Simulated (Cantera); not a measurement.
What does this Cantera script print?

```python
import numpy as np
import cantera as ct

gas_names = [...]  # 148 gases of nasa_gas.yaml made of Al, C, H, N, O
cond_names = """
    AL(cr) AL(L) ALN(s) AL2O3(a) AL2O3(L) C(gr) C6H6(L) C7H8(L) C8H18(L),n-octa H2O(s) H2O(L)
""".split()


# ... load() reads the species with a 1 bar reference pressure and builds the phases ...
atoms = {
    'Al': {'AL': 1},
    'NH3': {'N': 1, 'H': 3},
    'CO': {'C': 1, 'O': 1},
}
top_T = {'ALN(s)': 2750, 'C(gr)': 4500}  # K; cautious upper limits of use, not melting points


# ... equilibrate(T, P, feed) seeds the gas with the atoms and calls Mixture.equilibrate('TP', solver="vcs", rtol=1e-11, max_steps=5000) ...
results = []
feed = {'Al': 1, 'NH3': 1.7, 'CO': 1.3}  # mol
T = 850  # K
for P in [10, 120, 1600, 19000, 240000, 3000000]:
    mix = equilibrate(T, P, feed)
    results.append((T, P, feed, dict(zip(mix.species_names, mix.species_moles))))

top = {s: max(r[3][s] / sum(r[3][g] for g in gas_names) for r in results) for s in gas_names}
cols = sorted((s for s in top if top[s] > 1e-06), key=lambda s: -top[s])[:5]
seen = [c for c in cond_names if any(r[3].get(c, 0) > 1e-12 for r in results)]
print("log10 of partial pressures in bar; condensed amounts in mol")
print(f"{'P/Pa':>10s}" + "".join(f"{s[:9]:>10s}" for s in cols + seen))
for T, P, feed, n in results:
    ng = sum(n[g] for g in gas_names)
    print(f"{P:10.4g}" + "".join(f"{np.log10(max(n[s] / ng * P / 1e5, 1e-99)):10.3f}" for s in cols)
          + "".join(f"{n.get(c, 0):10.4g}" for c in seen))
```

Result:

```
log10 of partial pressures in bar; condensed amounts in mol
      P/Pa        H2       CH4        N2       NH3      C2H6    ALN(s)  AL2O3(a)     C(gr)
        10    -4.116    -8.439    -4.629   -11.220   -17.184    0.1333    0.4333       1.3
       120    -3.037    -6.281    -3.550    -9.062   -13.947    0.1333    0.4333     1.299
      1600    -1.916    -4.039    -2.422    -6.817   -10.584    0.1333    0.4333     1.281
   1.9e+04    -0.880    -1.965    -1.326    -4.714    -7.474    0.1333    0.4333      1.12
   2.4e+05     0.011    -0.184    -0.144    -2.787    -4.802    0.1333    0.4333    0.5858
     3e+06     0.685     1.165     1.020    -1.193    -2.779    0.1333    0.4333    0.2093
```

These are equilibrium values from Cantera (NASA tables, ideal gas, pure condensed phases), not measurements of a reactor.
